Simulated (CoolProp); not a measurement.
A single-stage vapour-compression cycle with the fluid: evaporating at 193.15 K (dew point), condensing at 226.15 K (bubble point), superheat 5 K, subcooling 0 K, compressor efficiency 0.6, no pressure losses. The same conditions are run with several fluids, on thermodynamics alone (safety and materials aside).

The numbers come from the reference Helmholtz-energy equation of state of each fluid (hydrogen chloride: Thol 2018; R143a: Lemmon and Jacobsen 2000; nitrous oxide: Lemmon 2006; CHF3 (R23): Penoncello 2003; CH3F (R41): Lemmon 2006; C2F6 (R116): Lemmon 2006) in CoolProp.

```
fluid              cooling COP  pressure ratio  discharge temperature (K)  refrigerating effect (kJ/kg)  volumetric capacity (kJ/m³)
-----------------  -----------  --------------  -------------------------  ----------------------------  ---------------------------
hydrogen chloride         2.87            4.44                      366.6                           387                         1180
R143a                     3.07            6.52                      283.9                           209                          170
nitrous oxide             2.89            4.43                      328.4                           310                         1410
CHF3 (R23)                2.93            4.75                      302.3                           199                         1000
CH3F (R41)                2.92            4.75                      334.6                           426                          844
C2F6 (R116)               2.89            4.56                      249.8                          88.3                          703
```
